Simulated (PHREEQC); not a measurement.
PHREEQC input (ion-association model, phreeqc.dat):

```
SOLUTION 1
  temp 25
  units mol/kgw
  pH 7 charge
  Br 0.134
  Mg 0.067
END
```

Output (species under 1e-10 mol/kgw left out):

```
Initial solution 1.

-----------------------------Solution composition------------------------------

	Elements           Molality       Moles

	Br                1.340e-01   1.340e-01
	Mg                6.700e-02   6.700e-02

----------------------------Description of solution----------------------------

                                       pH  =   6.504      Charge balance
                                       pe  =   4.000
    Specific Conductance (µS/cm,  25°C)  = 12378
                        Density (g/cm³)  =   1.00739
                               Volume (L)  =   1.00490
                        Activity of water  =   0.997
                 Ionic strength (mol/kgw)  =   2.010e-01
                       Mass of water (kg)  =   1.000e+00
                 Total alkalinity (eq/kg)  =  -1.720e-18
                       Temperature (°C)  =  25.00
                  Electrical balance (eq)  =  -1.046e-12
 Percent error, 100*(Cat-|An|)/(Cat+|An|)  =  -0.00
                               Iterations  =   4
                                  Total H  = 1.110124e+02
                                  Total O  = 5.550622e+01

----------------------------Distribution of species----------------------------

                                               Log       Log       Log    mole V
   Species          Molality    Activity  Molality  Activity     Gamma  cm³/mol

   H+              3.927e-07   3.132e-07    -6.406    -6.504    -0.098      0.00
   OH-             4.559e-08   3.221e-08    -7.341    -7.492    -0.151     -3.50
   H2O             5.551e+01   9.966e-01     1.744    -0.001     0.000     18.07
Br            1.340e-01
   Br-             1.340e-01   9.301e-02    -0.873    -1.031    -0.159     24.93
Mg            6.700e-02
   Mg+2            6.700e-02   2.296e-02    -1.174    -1.639    -0.465    -20.92
   MgOH+           3.471e-07   2.653e-07    -6.459    -6.576    -0.117     (0)

------------------------------Saturation indices-------------------------------

  Phase               SI** log IAP   log K(298 K,   1 atm)

  H2(g)           -21.06    -24.16   -3.10  H2
  H2O(g)           -1.50     -0.00    1.50  H2O
  O2(g)           -41.17    -44.07   -2.89  O2

**For a gas, SI = log10(fugacity). Fugacity = pressure * phi / 1 atm.
  For ideal gases, phi = 1.
```

Precipitation was switched off in this run. Rows of some solids may be left out of the saturation table. The pe isn't typed and stays at its default of 4, so the indices of metals, sulfur and redox gases mean little.
